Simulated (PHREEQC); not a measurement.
PHREEQC input (ion-association model, wateq4f.dat):

```
SOLUTION 1
  temp 30
  units mol/kgw
  pH 7 charge
  Li 0.0055
END
```

Output (species under 1e-08 mol/kgw left out):

```
Initial solution 1.

-----------------------------Solution composition------------------------------

	Elements           Molality       Moles

	Li                5.500e-03   5.500e-03

----------------------------Description of solution----------------------------

                                       pH  =  11.545      Charge balance
                                       pe  =   4.000
                        Activity of water  =   1.000
                 Ionic strength (mol/kgw)  =   5.500e-03
                       Mass of water (kg)  =   1.000e+00
                 Total alkalinity (eq/kg)  =   5.500e-03
                       Temperature (°C)  =  30.00
                  Electrical balance (eq)  =  -7.806e-18
 Percent error, 100*(Cat-|An|)/(Cat+|An|)  =  -0.00
                               Iterations  =   8
                                  Total H  = 1.110179e+02
                                  Total O  = 5.551172e+01

----------------------------Distribution of species----------------------------

                                               Log       Log       Log    mole V
   Species          Molality    Activity  Molality  Activity     Gamma  cm³/mol

   OH-             5.500e-03   5.072e-03    -2.260    -2.295    -0.035     (0)
   H2O             5.551e+01   9.998e-01     1.744    -0.000     0.000     18.09
Li            5.500e-03
   Li+             5.500e-03   5.094e-03    -2.260    -2.293    -0.033     (0)

------------------------------Saturation indices-------------------------------

  Phase               SI** log IAP   log K(303 K,   1 atm)

  H2(g)           -31.09    -34.26   -3.17  H2
  H2O(g)           -1.38     -0.00    1.38  H2O
  O2(g)           -19.34    -22.27   -2.93  O2

**For a gas, SI = log10(fugacity). Fugacity = pressure * phi / 1 atm.
  For ideal gases, phi = 1.
```

No solid was allowed to form. Rows of some solids may be left out of the saturation table. The pe isn't typed and stays at its default of 4, so the indices of metals, sulfur and redox gases mean little.
